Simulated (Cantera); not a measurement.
A Cantera script and what it prints.

```python
import numpy as np
import cantera as ct

gas_names = [...]  # 151 gases of nasa_gas.yaml made of C, H, N, O, Si
cond_names = """
    C(gr) C6H6(L) C7H8(L) C8H18(L),n-octa H2O(s) H2O(L) Si(cr) Si(L) SiC(b) SiO2(Lqz) SiO2(hqz) SiO2(L)
    Si2N2O(s) Si3N4(a)
""".split()


# ... load() reads the species with a 1 bar reference pressure and builds the phases ...
atoms = {
    'SiO2': {'Si': 1, 'O': 2},
    'CH4': {'C': 1, 'H': 4},
    'N2': {'N': 2},
}
top_T = {'C(gr)': 4500, 'SiC(b)': 3050, 'Si2N2O(s)': 2100, 'Si3N4(a)': 2400}  # K; cautious upper limits of use, not melting points


# ... equilibrate(T, P, feed) seeds the gas with the atoms and calls Mixture.equilibrate('TP', solver="vcs", rtol=1e-11, max_steps=5000) ...
results = []
P = 101325  # Pa
for T in [875, 950, 1025, 1100, 1175, 1250, 1325, 1400, 1475, 1550, 1625, 1700, 1775, 1850]:
    for m in [0.32, 0.43, 0.57, 0.76, 1, 1.4, 1.8, 2.4, 3.3, 4.4, 5.8, 7.8]:
        feed = {'SiO2': 1, 'CH4': 5.8, 'N2': m}  # mol
        mix = equilibrate(T, P, feed)
        results.append((T, P, feed, dict(zip(mix.species_names, mix.species_moles))))

for T, P, feed, n in results:
    print(f"{T:7g} {feed['N2']:10.4g}  " + (" + ".join(c for c in cond_names if n.get(c, 0) > 1e-12) or "gas only"))
```

Result:

```
    875       0.32  C(gr) + SiO2(hqz) + Si2N2O(s)
    875       0.43  C(gr) + SiO2(hqz) + Si2N2O(s)
    875       0.57  C(gr) + SiO2(hqz) + Si2N2O(s)
    875       0.76  C(gr) + SiO2(hqz) + Si2N2O(s)
    875          1  C(gr) + SiO2(hqz) + Si2N2O(s)
    875        1.4  C(gr) + SiO2(hqz) + Si2N2O(s)
    875        1.8  C(gr) + SiO2(hqz) + Si2N2O(s)
    875        2.4  C(gr) + SiO2(hqz) + Si2N2O(s)
    875        3.3  C(gr) + SiO2(hqz) + Si2N2O(s)
    875        4.4  C(gr) + SiO2(hqz) + Si2N2O(s)
    875        5.8  C(gr) + SiO2(hqz) + Si2N2O(s)
    875        7.8  C(gr) + SiO2(hqz) + Si2N2O(s)
    950       0.32  C(gr) + SiO2(hqz) + Si2N2O(s)
    950       0.43  C(gr) + SiO2(hqz) + Si2N2O(s)
    950       0.57  C(gr) + SiO2(hqz) + Si2N2O(s)
    950       0.76  C(gr) + SiO2(hqz) + Si2N2O(s)
    950          1  C(gr) + SiO2(hqz) + Si2N2O(s)
    950        1.4  C(gr) + SiO2(hqz) + Si2N2O(s)
    950        1.8  C(gr) + SiO2(hqz) + Si2N2O(s)
    950        2.4  C(gr) + SiO2(hqz) + Si2N2O(s)
    950        3.3  C(gr) + SiO2(hqz) + Si2N2O(s)
    950        4.4  C(gr) + SiO2(hqz) + Si2N2O(s)
    950        5.8  C(gr) + SiO2(hqz) + Si2N2O(s)
    950        7.8  C(gr) + SiO2(hqz) + Si2N2O(s)
   1025       0.32  C(gr) + SiO2(hqz) + Si2N2O(s)
   1025       0.43  C(gr) + SiO2(hqz) + Si2N2O(s)
   1025       0.57  C(gr) + SiO2(hqz) + Si2N2O(s)
   1025       0.76  C(gr) + SiO2(hqz) + Si2N2O(s)
   1025          1  C(gr) + SiO2(hqz) + Si2N2O(s)
   1025        1.4  C(gr) + SiO2(hqz) + Si2N2O(s)
   1025        1.8  C(gr) + SiO2(hqz) + Si2N2O(s)
   1025        2.4  C(gr) + SiO2(hqz) + Si2N2O(s)
   1025        3.3  C(gr) + SiO2(hqz) + Si2N2O(s)
   1025        4.4  C(gr) + SiO2(hqz) + Si2N2O(s)
   1025        5.8  C(gr) + SiO2(hqz) + Si2N2O(s)
   1025        7.8  C(gr) + SiO2(hqz) + Si2N2O(s)
   1100       0.32  C(gr) + SiO2(hqz) + Si2N2O(s)
   1100       0.43  C(gr) + SiO2(hqz) + Si2N2O(s)
   1100       0.57  C(gr) + SiO2(hqz) + Si2N2O(s)
   1100       0.76  C(gr) + SiO2(hqz) + Si2N2O(s)
   1100          1  C(gr) + SiO2(hqz) + Si2N2O(s)
   1100        1.4  C(gr) + SiO2(hqz) + Si2N2O(s)
   1100        1.8  C(gr) + SiO2(hqz) + Si2N2O(s)
   1100        2.4  C(gr) + SiO2(hqz) + Si2N2O(s)
   1100        3.3  C(gr) + SiO2(hqz) + Si2N2O(s)
   1100        4.4  C(gr) + SiO2(hqz) + Si2N2O(s)
   1100        5.8  C(gr) + SiO2(hqz) + Si2N2O(s)
   1100        7.8  C(gr) + SiO2(hqz) + Si2N2O(s)
   1175       0.32  C(gr) + SiO2(hqz) + Si2N2O(s)
   1175       0.43  C(gr) + SiO2(hqz) + Si2N2O(s)
   1175       0.57  C(gr) + SiO2(hqz) + Si2N2O(s)
   1175       0.76  C(gr) + SiO2(hqz) + Si2N2O(s)
   1175          1  C(gr) + SiO2(hqz) + Si2N2O(s)
   1175        1.4  C(gr) + SiO2(hqz) + Si2N2O(s)
   1175        1.8  C(gr) + SiO2(hqz) + Si2N2O(s)
   1175        2.4  C(gr) + SiO2(hqz) + Si2N2O(s)
   1175        3.3  C(gr) + SiO2(hqz) + Si2N2O(s)
   1175        4.4  C(gr) + SiO2(hqz) + Si2N2O(s)
   1175        5.8  C(gr) + SiO2(hqz) + Si2N2O(s)
   1175        7.8  C(gr) + SiO2(hqz) + Si2N2O(s)
   1250       0.32  C(gr) + SiO2(hqz) + Si2N2O(s)
   1250       0.43  C(gr) + SiO2(hqz) + Si2N2O(s)
   1250       0.57  C(gr) + SiO2(hqz) + Si2N2O(s)
   1250       0.76  C(gr) + SiO2(hqz) + Si2N2O(s)
   1250          1  C(gr) + SiO2(hqz) + Si2N2O(s)
   1250        1.4  C(gr) + SiO2(hqz) + Si2N2O(s)
   1250        1.8  C(gr) + SiO2(hqz) + Si2N2O(s)
   1250        2.4  C(gr) + SiO2(hqz) + Si2N2O(s)
   1250        3.3  C(gr) + SiO2(hqz) + Si2N2O(s)
   1250        4.4  C(gr) + SiO2(hqz) + Si2N2O(s)
   1250        5.8  C(gr) + SiO2(hqz) + Si2N2O(s)
   1250        7.8  C(gr) + SiO2(hqz) + Si2N2O(s)
   1325       0.32  C(gr) + SiO2(hqz) + Si2N2O(s)
   1325       0.43  C(gr) + SiO2(hqz) + Si2N2O(s)
   1325       0.57  C(gr) + SiO2(hqz) + Si2N2O(s)
   1325       0.76  C(gr) + SiO2(hqz) + Si2N2O(s)
   1325          1  C(gr) + SiO2(hqz) + Si2N2O(s)
   1325        1.4  C(gr) + SiO2(hqz) + Si2N2O(s)
   1325        1.8  C(gr) + SiO2(hqz) + Si2N2O(s)
   1325        2.4  C(gr) + SiO2(hqz) + Si2N2O(s)
   1325        3.3  C(gr) + SiO2(hqz) + Si2N2O(s)
   1325        4.4  C(gr) + SiO2(hqz) + Si2N2O(s)
   1325        5.8  C(gr) + SiO2(hqz) + Si2N2O(s)
   1325        7.8  C(gr) + SiO2(hqz) + Si2N2O(s)
   1400       0.32  C(gr) + SiO2(hqz) + Si2N2O(s)
   1400       0.43  C(gr) + SiO2(hqz) + Si2N2O(s)
   1400       0.57  C(gr) + SiO2(hqz) + Si2N2O(s)
   1400       0.76  C(gr) + SiO2(hqz) + Si2N2O(s)
   1400          1  C(gr) + SiO2(hqz) + Si2N2O(s)
   1400        1.4  C(gr) + SiO2(hqz) + Si2N2O(s)
   1400        1.8  C(gr) + SiO2(hqz) + Si2N2O(s)
   1400        2.4  C(gr) + SiO2(hqz) + Si2N2O(s)
   1400        3.3  C(gr) + SiO2(hqz) + Si2N2O(s)
   1400        4.4  C(gr) + Si2N2O(s)
   1400        5.8  C(gr) + Si2N2O(s)
   1400        7.8  C(gr) + Si2N2O(s)
   1475       0.32  C(gr) + SiO2(hqz) + Si2N2O(s)
   1475       0.43  C(gr) + SiO2(hqz) + Si2N2O(s)
   1475       0.57  C(gr) + SiO2(hqz) + Si2N2O(s)
   1475       0.76  C(gr) + SiO2(hqz) + Si2N2O(s)
   1475          1  C(gr) + Si2N2O(s)
   1475        1.4  C(gr) + Si2N2O(s)
   1475        1.8  C(gr) + Si2N2O(s)
   1475        2.4  C(gr) + Si2N2O(s)
   1475        3.3  C(gr) + Si2N2O(s)
   1475        4.4  C(gr) + Si2N2O(s)
   1475        5.8  C(gr) + Si2N2O(s)
   1475        7.8  C(gr) + Si2N2O(s)
   1550       0.32  C(gr) + SiO2(hqz) + Si2N2O(s)
   1550       0.43  C(gr) + SiO2(hqz) + Si2N2O(s)
   1550       0.57  C(gr) + Si2N2O(s)
   1550       0.76  C(gr) + Si2N2O(s)
   1550          1  C(gr) + Si2N2O(s)
   1550        1.4  C(gr) + Si2N2O(s)
   1550        1.8  C(gr) + Si2N2O(s)
   1550        2.4  C(gr) + Si2N2O(s)
   1550        3.3  C(gr) + Si2N2O(s)
   1550        4.4  C(gr) + Si2N2O(s)
   1550        5.8  C(gr) + Si2N2O(s)
   1550        7.8  C(gr) + Si2N2O(s)
   1625       0.32  C(gr) + SiC(b) + Si2N2O(s)
   1625       0.43  C(gr) + SiC(b) + Si2N2O(s)
   1625       0.57  C(gr) + Si2N2O(s)
   1625       0.76  C(gr) + Si2N2O(s)
   1625          1  C(gr) + Si2N2O(s)
   1625        1.4  C(gr) + Si2N2O(s)
   1625        1.8  C(gr) + Si2N2O(s)
   1625        2.4  C(gr) + Si2N2O(s)
   1625        3.3  C(gr) + Si2N2O(s)
   1625        4.4  C(gr) + Si2N2O(s)
   1625        5.8  C(gr) + Si2N2O(s)
   1625        7.8  C(gr) + Si2N2O(s)
   1700       0.32  C(gr) + SiC(b) + Si2N2O(s)
   1700       0.43  C(gr) + SiC(b) + Si2N2O(s)
   1700       0.57  C(gr) + SiC(b) + Si2N2O(s)
   1700       0.76  C(gr) + Si2N2O(s)
   1700          1  C(gr) + Si2N2O(s)
   1700        1.4  C(gr) + Si2N2O(s)
   1700        1.8  C(gr) + Si2N2O(s)
   1700        2.4  C(gr) + Si2N2O(s)
   1700        3.3  C(gr) + Si2N2O(s)
   1700        4.4  C(gr) + Si2N2O(s)
   1700        5.8  C(gr) + Si2N2O(s)
   1700        7.8  C(gr) + Si2N2O(s)
   1775       0.32  C(gr) + SiC(b)
   1775       0.43  C(gr) + SiC(b)
   1775       0.57  C(gr) + SiC(b)
   1775       0.76  C(gr) + SiC(b)
   1775          1  C(gr) + SiC(b)
   1775        1.4  C(gr) + SiC(b) + Si2N2O(s)
   1775        1.8  C(gr) + SiC(b) + Si2N2O(s)
   1775        2.4  C(gr) + Si2N2O(s)
   1775        3.3  C(gr) + Si2N2O(s)
   1775        4.4  C(gr) + Si2N2O(s)
   1775        5.8  C(gr) + Si2N2O(s)
   1775        7.8  C(gr) + Si2N2O(s)
   1850       0.32  C(gr) + SiC(b)
   1850       0.43  C(gr) + SiC(b)
   1850       0.57  C(gr) + SiC(b)
   1850       0.76  C(gr) + SiC(b)
   1850          1  C(gr) + SiC(b)
   1850        1.4  C(gr) + SiC(b)
   1850        1.8  C(gr) + SiC(b)
   1850        2.4  C(gr) + SiC(b)
   1850        3.3  C(gr) + SiC(b)
   1850        4.4  C(gr) + SiC(b)
   1850        5.8  C(gr) + SiC(b)
   1850        7.8  C(gr) + SiC(b)
```

Cantera equilibrium calculation (NASA polynomials, part measured and part estimated; ideal gas, pure solids and liquids). N2 is the only nitrogen source here; it is nearly inert below about 1500 K, so the nitride shown seldom forms there in practice. Mutual solubility and eutectic melting of coexisting phases are not modelled. The tables hold silica as quartz up to 1696 K and as liquid above; real silica turns to tridymite and cristobalite and melts near 1996 K.
